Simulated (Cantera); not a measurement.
Input: 1 mol TiC, 0.44 mol N2, equilibrated at 2323.15 K and 0.458 Torr.

Method: chemical equilibrium by Gibbs-energy minimisation in Cantera with the NASA 1993 tables (ideal gas, pure condensed phases). Candidate condensed phases: C, Ti, TiC, TiN; 13 gas species. TiC: taken at fixed stoichiometry. Rates play no part.

Base state: N2 0.999, Ti 0.000504, CN 0.000458, C 1.06e-5 (mole fractions); condensed: TiC(s).

Q: What changes in the equilibrium state with this change: TiC replaced by Al2O3?

A: 
```json
[
 {"species": "N2", "before": "0.999", "after": "0.996"},
 {"species": "O", "before": "0", "after": "0.00203"},
 {"species": "Al", "before": "0", "after": "0.00135"},
 {"species": "Ti", "before": "0.000504", "after": "0"},
 {"species": "AlO", "before": "0", "after": "0.000520"},
 {"species": "CN", "before": "0.000458", "after": "0"},
 {"species": "NO", "before": "0", "after": "0.000356"},
 {"species": "TiC(s), mol", "before": "1.000", "after": "0"},
 {"species": "Al2O3(s), mol", "before": "0", "after": "1.000"}
]
```
Further candidate phases: Al, AlN, Al2O3.

Q: What changes in the equilibrium state with this change: temperature from 2323.15 K to 2648.15 K?

A: 
| species | before | after |
|---|---|---|
| N2 | 0.999 | 0.964 |
| Ti | 0.000504 | 0.0209 |
| CN | 0.000458 | 0.00973 |
| C3 | 6.38e-6 | 0.00294 |
| C2 | 1.07e-6 | 0.000375 |
| C | 1.06e-5 | 0.00139 |
| N | 2.03e-6 | 4.25e-5 |
| C2N2 | 7.06e-6 | 9.58e-5 |
| TiC(s), mol | 1.000 | 0.990 |
